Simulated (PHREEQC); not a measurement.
0.2 mol of Chalcedony (SiO2) is brought to equilibrium with 1 kg of water, at several temperatures. Oxygen alone is held at its pressure in air (log pO2 = -0.68). CO2 from the air is kept out. The run lets Chalcedony precipitate or redissolve, and no other solid.

Computed with PHREEQC (ion-association model, wateq4f.dat).

| T (°C) | pH | dissolved Si (mol/kgw) | H4SiO4 (mol/kgw) |
|---|---|---|---|
| 0 | 7.04 | 0.000136 | 0.000135 |
| 10 | 6.87 | 0.000184 | 0.000184 |
| 20 | 6.72 | 0.000245 | 0.000245 |
| 30 | 6.58 | 0.000321 | 0.000320 |
| 40 | 6.45 | 0.000412 | 0.000412 |
| 50 | 6.33 | 0.000521 | 0.000521 |
| 60 | 6.23 | 0.000649 | 0.000649 |
| 70 | 6.13 | 0.000800 | 0.000799 |
| 80 | 6.04 | 0.000973 | 0.000972 |
| 90 | 5.96 | 0.00117 | 0.00117 |
| 100 | 5.89 | 0.00140 | 0.00139 |

Complexes and solids missing from the database can't appear. Away from 25 °C the constants follow the database's enthalpies or fits; those with neither stay at their 25 °C values.
